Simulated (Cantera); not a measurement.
## Equilibrium for silicon oxide and oxynitride deposition: Si2H6 + O2 + H2

Feed: 1 mol Si2H6, a varied amount of O2, 9.9 mol H2, held at 12.8 Torr.

Cantera equilibrium calculation (NASA polynomials, part measured and part estimated; ideal gas, pure solids and liquids). Candidate condensed phases: H2O, Si, SiO2; 18 gas species. The feed counts by its element totals alone. Mutual solubility and eutectic melting of coexisting phases are not modelled. The tables hold silica as quartz up to 1696 K and as liquid above; real silica turns to tridymite and cristobalite and melts near 1996 K. Kinetics and transport are ignored.

Stable condensed phases:

```
T in °C \ n(O2) in mol
         0.11 0.18  0.3  0.5 0.82  1.3  2.2  3.7    6   10   16   27
   1827     A    A    A    A    A    B    C    C    C    C    C    C
   1777     A    A    A    A    A    B    C    C    C    C    C    C
   1727     A    A    A    A    A    C    C    C    C    C    C    C
   1677     A    A    A    A    A    C    C    C    C    C    C    C
   1627     A    A    A    A    A    C    C    C    C    C    C    C
   1577     A    A    A    A    A    C    C    C    C    C    C    C
   1527     A    A    A    A    A    C    C    C    C    C    C    C
   1477     A    A    A    A    A    C    C    C    C    C    C    C
   1427     A    A    A    A    A    C    C    C    C    C    C    C
   1377     A    A    A    A    A    C    C    C    C    C    C    C
   1327     A    A    A    A    A    C    C    C    C    C    C    C
   1277     A    A    A    A    D    D    C    C    C    C    C    C
   1227     A    A    D    D    D    D    C    C    C    C    C    C
   1177     D    D    D    D    D    D    C    C    C    C    C    C
```

A: Si; B: gas only; C: SiO2; D: Si + SiO2.
